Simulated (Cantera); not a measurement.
Input (Python, Cantera) and output of one run.

```python
import numpy as np
import cantera as ct

gas_names = """
    H H2 N NH NH2 NH3 N2 N2H2 N2H4 Ti
""".split()
cond_names = """
    Ti(a) Ti(b) Ti(L) TiN(s) TiN(L)
""".split()


# ... load() reads the species with a 1 bar reference pressure and builds the phases ...
atoms = {
    'Ti': {'Ti': 1},
    'N2': {'N': 2},
    'H2': {'H': 2},
    'NH3': {'N': 1, 'H': 3},
}
top_T = {}  # K; cautious upper limits of use, not melting points


# ... equilibrate(T, P, feed) seeds the gas with the atoms and calls Mixture.equilibrate('TP', solver="vcs", rtol=1e-11, max_steps=5000) ...
results = []
feed = {'Ti': 1, 'N2': 1.1, 'H2': 460, 'NH3': 4}  # mol
T = 2075  # K
P = 2200  # Pa
mix = equilibrate(T, P, feed)
results.append((T, P, feed, dict(zip(mix.species_names, mix.species_moles))))
print(gas.report(threshold=1e-06))
for i in range(1, mix.n_phases):
    print(f"{mix.phase(i).name:16s} {mix.phase_moles(i):12.5e} mol")
```

Result:

```
       temperature   2075 K
          pressure   2200 Pa
           density   0.00027324 kg/m^3
  mean mol. weight   2.1428 kg/kmol
   phase of matter   gas

                          1 kg             1 kmol
                     ---------------   ---------------
          enthalpy        2.7595e+07        5.9129e+07  J
   internal energy        1.9543e+07        4.1877e+07  J
           entropy        1.0371e+05        2.2222e+05  J/K
    Gibbs function        -1.876e+08       -4.0198e+08  J
 heat capacity c_p             15965             34210  J/K
 heat capacity c_v             12085             25896  J/K

                      mass frac. Y      mole frac. X     chem. pot. / RT
                     ---------------   ---------------   ---------------
                 H         0.0083489          0.017748           -11.719
                H2           0.91892           0.97671           -23.439
                N2          0.072081         0.0055135           -36.083
                Ti        0.00064908        2.9056e-05           -11.412
     [   +6 minor]        2.5133e-07        3.2058e-08

Ti(L)             0.00000e+00 mol
TiN(s)            9.86262e-01 mol
```

Method: chemical equilibrium by Gibbs-energy minimisation in Cantera with the NASA 1993 tables (ideal gas, pure condensed phases). TiN: taken at fixed stoichiometry.
